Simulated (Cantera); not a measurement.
Input: 1 mol SiC, 0.55 mol CO₂, 5.4 mol N₂, at 133 Pa.

Method: chemical equilibrium by Gibbs-energy minimisation in Cantera with the NASA 1993 tables (ideal gas, pure condensed phases). Candidate condensed phases: C, Si, SiC, SiO₂, Si₂N₂O, Si₃N₄; 34 gas species. Mutual solubility and eutectic melting of coexisting phases are not modelled. Rates play no part.

### Question
Which condensed phases are stable at each of these points (T (°C)): 1277, 1327, 1377, 1427, 1477, 1527, 1577, 1627, 1677, 1727, 1777?

### Answer
| T (°C) | condensed phases | Si condensed (%) |
|---|---|---|
| 1277 | SiC(s) + Si₂N₂O(s) | 96.2 |
| 1327 | SiC(s) + Si₂N₂O(s) | 86.3 |
| 1377 | SiC(s) | 72.5 |
| 1427 | SiC(s) | 72.5 |
| 1477 | SiC(s) | 72.4 |
| 1527 | SiC(s) | 72.3 |
| 1577 | SiC(s) | 72.1 |
| 1627 | SiC(s) | 71.7 |
| 1677 | SiC(s) | 70.7 |
| 1727 | SiC(s) | 68.9 |
| 1777 | SiC(s) | 65.7 |

From 1277 °C to 1327 °C the condensed part is SiC(s) + Si₂N₂O(s). From 1377 °C to 1777 °C the condensed part is SiC(s).
